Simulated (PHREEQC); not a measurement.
Solution A (0.0048 mol/kgw H3PO4, 0.22 mol/kgw HF and 6.8e-06 mol/kgw H4SiO4) is mixed with solution B (8.2 mmol/kgw Cs2CO3, 150 mmol/kgw HF and 0.057 mmol/kgw Na2SiF6) at 25 °C; shares are by mass of water, 1 kg in all. Oxygen is held at 0.21 atm. No CO2 enters from the air. The run lets Chalcedony, Nahcolite, Natron precipitate or redissolve, and no other solid.

Model: ion-association model, wateq4f.dat, run in PHREEQC.

| share of solution B | pH | H3PO4 (mol/kgw) | H2PO4- (mol/kgw) |
|---|---|---|---|
| 0 | 1.92 | 0.00294 | 0.00186 |
| 0.1 | (withheld) | (withheld) | (withheld) |
| 0.2 | 2.00 | 0.00218 | 0.00166 |
| 0.3 | 2.04 | (withheld) | 0.00153 |
| 0.4 | 2.08 | 0.00149 | 0.00139 |
| 0.5 | (withheld) | (withheld) | 0.00122 |
| 0.6 | 2.17 | 0.000892 | 0.00103 |
| 0.7 | 2.22 | (withheld) | 0.000812 |
| 0.8 | 2.27 | 0.000391 | 0.000569 |
| 0.9 | 2.33 | (withheld) | 0.000299 |
| 1 | 2.38 | 0 | 0 |

Task: Fill in the missing entries.

Result: 
- 0.1, pH: 1.96
- 0.1, H3PO4 (mol/kgw): 0.00255
- 0.1, H2PO4- (mol/kgw): 0.00177
- 0.3, H3PO4 (mol/kgw): 0.00183
- 0.5, pH: 2.13
- 0.5, H3PO4 (mol/kgw): 0.00118
- 0.7, H3PO4 (mol/kgw): 0.000628
- 0.9, H3PO4 (mol/kgw): 0.000181

Species that the database lacks are ignored. wateq4f.dat counts part of the HF as a dimer, H2F2, which phreeqc.dat doesn't know; its constant is uncertain. H3PO4, which wateq4f.dat lacks, is added to it with the constant of phreeqc.dat. SiF6-2 is the database's only silicon fluoride.
